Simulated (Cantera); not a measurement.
Charge: 1 mol CO, 0.016 mol NH3, held at 0.133 bar.

Equilibrium computed with Cantera from the NASA thermochemical tables; the gas is ideal and each condensed phase is pure. Candidate condensed phases: C, C6H6, C7H8, C8H18, H2O; 169 gas species. Ions and electrons are included (thermal ionisation). Kinetics and transport are ignored.

x: gas mole fraction; nothing condenses.

```tsv
T (K)	x CO	x H	x O	x C	x N2	x H2	x N
3000	0.953	0.0336	4.95e-6	3.27e-6	0.00761	0.00605	(withheld)
3500	0.947	0.0440	0.000103	8.39e-5	0.00753	0.000740	(withheld)
4000	0.945	0.0452	0.00103	0.000939	0.00730	0.000107	(withheld)
4500	0.934	0.0451	0.00632	0.00605	0.00639	2.27e-5	(withheld)
5000	0.892	0.0441	0.0268	0.0262	0.00417	6.27e-6	(withheld)
```

Q: Some entries are withheld; supply them.

A: 
- 3000, x N: 3.33e-6
- 3500, x N: 5.27e-5
- 4000, x N: 0.000415
- 4500, x N: 0.00197
- 5000, x N: 0.00586
